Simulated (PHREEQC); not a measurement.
Synthetic water in mg/L, 74 °C, pH 2.21, pe 12.4:

```csv
constituent,mg/L
Na,55.4
K,0.349
Ca,64.9
Mg,28.8
Cl,28.1
S(6) as SO4,927
Cu(2),5.61
Ba,0.248
Zn,11
```

Na is adjusted to close the charge balance.
Valence states are taken as typed.

All values are PHREEQC results (ion-association model, phreeqc.dat), not measurements.

Each row changes one thing in this solution. This is a speciation only: nothing precipitates in the calculation.

| case | ionic strength (mol/kgw) | HSO4- (mol/kgw) | SO4-2 (mol/kgw) | Ca+2 (mol/kgw) | Mg+2 (mol/kgw) | MgSO4 (mol/kgw) | SI of Barite (BaSO4) | SI of Gypsum (CaSO4:2H2O) |
|---|---|---|---|---|---|---|---|---|
| as made | 0.0189 | 0.00496 | 0.00368 | 0.00123 | 0.000654 | 0.000532 | +0.64 | -1.13 |
| temperature from 74 to 10 °C at the same typed pH | 0.0256 | 0.00195 | 0.00682 | 0.00120 | 0.000886 | 0.000300 | +1.27 | -1.00 |
| all concentrations times 3 at the same typed pH | 0.0556 | 0.0125 | 0.0117 | 0.00313 | 0.00146 | 0.00211 | +1.26 | -0.48 |
| Ca from 64.9 to 32.5 mg/L | 0.0186 | 0.00506 | 0.00375 | 0.000613 | 0.000647 | 0.000539 | +0.65 | -1.42 |

Some of these states are supersaturated (in Barite, for instance). Away from 25 °C the constants follow the database's enthalpies or fits; those with neither stay at their 25 °C values.
